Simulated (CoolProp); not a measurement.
A single-stage vapour-compression cycle with the fluid: evaporating at 290.15 K (dew point), condensing at 311.15 K (bubble point), superheat 0 K, subcooling 0 K, compressor efficiency 0.9, no pressure losses. The same conditions are run with several fluids, on thermodynamics alone (safety and materials aside).

Values from CoolProp's reference Helmholtz-energy equation of state of each fluid (R227EA: Lemmon 2016; R21: Platzer 1990; carbonyl sulfide: Lemmon 2006; diethyl ether: Thol 2014; R1234yf: Lemmon 2022; trans-2-butene: Lemmon 2005). The equations of Platzer and Polt are older, rougher fits.

```tsv
fluid	cooling COP	pressure ratio	discharge temperature (K)	refrigerating effect (kJ/kg)	volumetric capacity (kJ/m³)
R227EA	10.6	?	311.2	91.0	2560
R21	?	2.02	323.7	213	1310
carbonyl sulfide	11.0	1.67	327.3	?	6830
diethyl ether	11.5	2.20	311.1	?	534
R1234yf	10.6	1.79	311.2	122	?
trans-2-butene	?	1.92	312.7	340	?
```

### Question
Fill in the missing entries.

### Answer

- R227EA, pressure ratio: 1.88
- R21, cooling COP: 11.6
- carbonyl sulfide, refrigerating effect (kJ/kg): 225
- diethyl ether, refrigerating effect (kJ/kg): 324
- R1234yf, volumetric capacity (kJ/m³): 3660
- trans-2-butene, cooling COP: 11.4
- trans-2-butene, volumetric capacity (kJ/m³): 1520

The compression ends wet for: R227EA; diethyl ether; R1234yf.
